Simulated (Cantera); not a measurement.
An isothermal, constant-pressure homogeneous reactor starts with CH2O : O2 : N2 = 0.0086 : 0.023 : 1 (molar parts), equivalence ratio 0.37, at 1150 K and 1400000 Pa. Integrator tolerance rtol = 1e-08.

Detailed kinetics in Cantera: GRI-Mech 3.0 (53 species, 325 reactions). The pressure lies above the range GRI-Mech 3.0 was tuned for (to about 10 atm).

What does this change do: temperature 1150 to 950 K?


| quantity | before | after |
|---|---|---|
| x(CH2O) at 2.00 s | <1e-12 (gas-phase equilibrium <1e-12) | <1e-12 (gas-phase equilibrium <1e-12) |
| x(O2) at 2.00 s | 0.0140 (gas-phase equilibrium 0.0139) | 0.0159 (gas-phase equilibrium 0.0140) |
| x(O) at 2.00 s | 4.51e-10 (gas-phase equilibrium 2.64e-10) | 1.31e-9 (gas-phase equilibrium 1.01e-12) |
| x(C2H6) at 2.00 s | <1e-12 (gas-phase equilibrium <1e-12) | <1e-12 (gas-phase equilibrium <1e-12) |
| x(H2O2) at 2.00 s | 7.06e-11 (gas-phase equilibrium 5.53e-11) | 2.23e-7 (gas-phase equilibrium 5.29e-12) |
| x(CO) at 2.00 s | 6.81e-6 (gas-phase equilibrium 9.70e-11) | 0.00398 (gas-phase equilibrium <1e-12) |
Below about 1000 K GRI-Mech 3.0 lacks low-temperature oxidation paths.

What does this change do: temperature 1150 to 925 K?


```tsv
quantity	before	after
x(CH2O) at 2.00 s	<1e-12 (gas-phase equilibrium <1e-12)	<1e-12 (gas-phase equilibrium <1e-12)
x(O2) at 2.00 s	0.0140 (gas-phase equilibrium 0.0139)	0.0161 (gas-phase equilibrium 0.0140)
x(O) at 2.00 s	4.51e-10 (gas-phase equilibrium 2.64e-10)	6.30e-10 (gas-phase equilibrium <1e-12)
x(C2H6) at 2.00 s	<1e-12 (gas-phase equilibrium <1e-12)	<1e-12 (gas-phase equilibrium <1e-12)
x(H2O2) at 2.00 s	7.06e-11 (gas-phase equilibrium 5.53e-11)	2.37e-7 (gas-phase equilibrium 3.68e-12)
x(CO) at 2.00 s	6.81e-6 (gas-phase equilibrium 9.70e-11)	0.00439 (gas-phase equilibrium <1e-12)
```
Below about 1000 K GRI-Mech 3.0 lacks low-temperature oxidation paths.
